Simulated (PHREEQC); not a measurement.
Part of a PHREEQC output (ion-association model, wateq4f.dat) (species under 1e-09 mol/kgw left out):

```
Initial solution 1.

-----------------------------Solution composition------------------------------

	Elements           Molality       Moles

	Cl                2.200e-01   2.200e-01
	Fe(2)             1.100e-01   1.100e-01

----------------------------Description of solution----------------------------

                                       pH  =   5.498      Charge balance
                                       pe  =   4.000
                        Activity of water  =   0.995
                 Ionic strength (mol/kgw)  =   3.137e-01
                       Mass of water (kg)  =   1.000e+00
                 Total alkalinity (eq/kg)  =  -6.365e-17
                       Temperature (°C)  =  25.00
                  Electrical balance (eq)  =   6.569e-15
 Percent error, 100*(Cat-|An|)/(Cat+|An|)  =   0.00
                               Iterations  =   6
                                  Total H  = 1.110124e+02
                                  Total O  = 5.550622e+01

----------------------------Distribution of species----------------------------

                                               Log       Log       Log    mole V
   Species          Molality    Activity  Molality  Activity     Gamma  cm³/mol

   H+              4.071e-06   3.178e-06    -5.390    -5.498    -0.108      0.00
   OH-             4.675e-09   3.133e-09    -8.330    -8.504    -0.174     (0)
   H2O             5.551e+01   9.945e-01     1.744    -0.002     0.000     18.07
Cl            2.200e-01
   Cl-             2.119e-01   1.435e-01    -0.674    -0.843    -0.169     (0)
   FeCl+           8.140e-03   5.779e-03    -2.089    -2.238    -0.149     (0)
Fe(2)         1.100e-01
   Fe+2            1.019e-01   2.917e-02    -0.992    -1.535    -0.543     (0)
   FeCl+           8.140e-03   5.779e-03    -2.089    -2.238    -0.149     (0)
   FeOH+           4.066e-06   2.887e-06    -5.391    -5.540    -0.149     (0)

------------------------------Saturation indices-------------------------------

  Phase               SI** log IAP   log K(298 K,   1 atm)

  H2(g)           -19.00    -22.15   -3.15  H2
  H2O(g)           -1.51     -0.00    1.51  H2O
  O2(g)           -45.20    -48.09   -2.89  O2

**For a gas, SI = log10(fugacity). Fugacity = pressure * phi / 1 atm.
  For ideal gases, phi = 1.
```

**Question.** What share of the Fe does its main species hold, and what mean charge does dissolved Fe carry?

**Answer.** Fe+2 holds 93 % of the Fe; over all its species the charge per Fe is 1.93.

Precipitation was switched off in this run. Complexes and solids missing from the database can't appear. Rows of some solids may be left out of the saturation table. The pe isn't typed and stays at its default of 4, so the indices of metals, sulfur and redox gases mean little.
